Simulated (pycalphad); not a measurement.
Source of the numbers: pycalphad with the COST 507 light-alloy database (1999); pressure 1 atm. No gas phase is included, though pure Al would boil below 2777 °C. The data set is of 1999 and partly superseded.

Si-85.7Al-1.35C (at.%): equilibrium cooling sequence

```tsv
T (°C)	phases above	phases below
1711.1	LIQUID	AL4C3 + LIQUID
1479.3	AL4C3 + LIQUID	AL4C3 + AL8SIC7 + LIQUID
1470.5	AL4C3 + AL8SIC7 + LIQUID	AL8SIC7 + LIQUID
1080.2	AL8SIC7 + LIQUID	AL4SIC4 + AL8SIC7 + LIQUID
1066.3	AL4SIC4 + AL8SIC7 + LIQUID	AL4SIC4 + LIQUID
592.4	AL4SIC4 + LIQUID	AL4SIC4 + DIAMOND_A4 + LIQUID
577.0	AL4SIC4 + DIAMOND_A4 + LIQUID	AL4SIC4 + DIAMOND_A4 + FCC_A1
424 ± 1	AL4SIC4 + DIAMOND_A4 + FCC_A1	AL8SIC7 + DIAMOND_A4 + FCC_A1
```

Changes were sought between steps of 75 K, so a narrower field can be missed.

Database names, with the compositions (at.%) that they take in these runs: AL4C3: Al 56 C 43 Si 1; AL8SIC7: Al 50 C 44 Si 6; AL4SIC4: Al 44 C 44 Si 11. FCC_A1 is fcc; DIAMOND_A4 is diamond (Si).
